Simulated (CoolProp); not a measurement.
The fluid at 293.15 K and 21.5 MPa is throttled through a valve to 7.43 MPa with no heat exchange. The same conditions are run with several fluids, on thermodynamics alone (safety and materials aside).

Values from CoolProp's reference Helmholtz-energy equation of state of each fluid (hydrogen chloride: Thol 2018; o-xylene: Zhou 2012; hydrogen sulfide: Lemmon 2006; acetone: Lemmon 2006; nitrous oxide: Lemmon 2006).

Q: Rank hydrogen chloride, o-xylene, hydrogen sulfide, acetone, nitrous oxide by temperature change (K), highest first.

A: o-xylene (+6.7), acetone (+5.2), hydrogen sulfide (+2.0), hydrogen chloride (-1.9), nitrous oxide (-4.0)

```
fluid              final density (kg/m³)
-----------------  ---------------------
hydrogen chloride                    875
o-xylene                             880
hydrogen sulfide                     797
acetone                              792
nitrous oxide                        851
```
